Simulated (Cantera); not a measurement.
A perfectly stirred reactor is fed with C2H6 : O2 : N2 = 1 : 2.06 : 7.21 (molar parts), at 100000 Pa; it is adiabatic with a 648 K inlet, and is followed from long to short residence time, starting on the burning branch (τ in s: 0.074, 0.032, 0.014, 0.006, 0.0026, 0.0011, 0.00049, 0.00021, 9.2e-05, 4e-05, 1.7e-05, 7.5e-06).

Cantera simulation using GRI-Mech 3.0 (53 species, 325 reactions); the numbers are that mechanism's predictions, not measurements.

Predict: blow-out, bracketed by the residence times tried; x(C2H6) at τ = 74.0 ms; x(O2) at τ = 74.0 ms; x(CH2CO) at τ = 74.0 ms; x(H2O) at τ = 74.0 ms; x(CO2) at τ = 74.0 ms; x(C2H6) at τ = 0.490 ms; x(O2) at τ = 0.490 ms; x(CH2CO) at τ = 0.490 ms; x(H2O) at τ = 0.490 ms; x(CO2) at τ = 0.490 ms.


- blow-out, bracketed by the residence times tried = burning at 0.210 ms, out at 92.0 µs
- x(C2H6) at τ = 74.0 ms = 9.72e-7
- x(O2) at τ = 74.0 ms = 7.12e-5
- x(CH2CO) at τ = 74.0 ms = 1.11e-6
- x(H2O) at τ = 74.0 ms = 0.139
- x(CO2) at τ = 74.0 ms = 0.0342
- x(C2H6) at τ = 0.490 ms = 0.000121
- x(O2) at τ = 0.490 ms = 0.00462
- x(CH2CO) at τ = 0.490 ms = 6.19e-5
- x(H2O) at τ = 0.490 ms = 0.146
- x(CO2) at τ = 0.490 ms = 0.0331
